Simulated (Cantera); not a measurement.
# Reactions in the system C-K-O

Standard-state values (1 bar) from the NASA 1993 polynomials, evaluated with Cantera. Values are per mole of reaction as written; species without (g) are pure solids or liquids, kept so even where they would boil at 1 bar.

K2CO3 → 2 K(g) + 2 O(g) + CO(g)

```json
[
 {"T (K)": "773", "ΔH° (kJ)": "1702.4", "ΔS° (J/K)": "661.5", "ΔG° (kJ)": "1191.0", "log10 K": "-80.48"},
 {"T (K)": "823", "ΔH° (kJ)": "1699.7", "ΔS° (J/K)": "658.1", "ΔG° (kJ)": "1158.0", "log10 K": "-73.50"},
 {"T (K)": "873", "ΔH° (kJ)": "1696.7", "ΔS° (J/K)": "654.6", "ΔG° (kJ)": "1125.2", "log10 K": "-67.33"},
 {"T (K)": "923", "ΔH° (kJ)": "1693.6", "ΔS° (J/K)": "651.1", "ΔG° (kJ)": "1092.6", "log10 K": "-61.83"},
 {"T (K)": "973", "ΔH° (kJ)": "1690.2", "ΔS° (J/K)": "647.6", "ΔG° (kJ)": "1060.1", "log10 K": "-56.91"},
 {"T (K)": "1023", "ΔH° (kJ)": "1686.6", "ΔS° (J/K)": "644.0", "ΔG° (kJ)": "1027.8", "log10 K": "-52.48"},
 {"T (K)": "1073", "ΔH° (kJ)": "1682.8", "ΔS° (J/K)": "640.3", "ΔG° (kJ)": "995.7", "log10 K": "-48.47"},
 {"T (K)": "1123", "ΔH° (kJ)": "1678.7", "ΔS° (J/K)": "636.6", "ΔG° (kJ)": "963.8", "log10 K": "-44.83"}
]
```

3 CO2(g) + O3(g) + 6 K → 3 K2CO3

| T (K) | ΔH° (kJ) | ΔS° (J/K) | ΔG° (kJ) | log10 K |
|---|---|---|---|---|
| 773 | -2396.3 | -792.7 | -1783.6 | 120.52 |
| 823 | -2390.2 | -785.0 | -1744.2 | 110.70 |
| 873 | -2383.5 | -777.1 | -1705.1 | 102.02 |
| 923 | -2376.4 | -769.2 | -1666.5 | 94.31 |
| 973 | -2368.8 | -761.1 | -1628.2 | 87.41 |
| 1023 | -2360.6 | -752.9 | -1590.3 | 81.20 |
| 1073 | -2351.9 | -744.7 | -1552.9 | 75.60 |
| 1123 | -2342.8 | -736.3 | -1515.9 | 70.51 |

O2(g) + 4 K(g) + 2 CO2(g) → 2 K2CO3

```
T (K)  ΔH° (kJ)  ΔS° (J/K)  ΔG° (kJ)  log10 K
-----  --------  ---------  --------  -------
773     -1830.9     -891.3   -1141.9    77.16
823     -1824.9     -883.8   -1097.5    69.66
873     -1818.5     -876.3   -1053.5    63.03
923     -1811.7     -868.8   -1009.9    57.15
973     -1804.6     -861.2    -966.6    51.89
1023    -1797.1     -853.7    -923.8    47.17
1073    -1789.1     -846.1    -881.3    42.90
1123    -1780.7     -838.5    -839.1    39.03
```
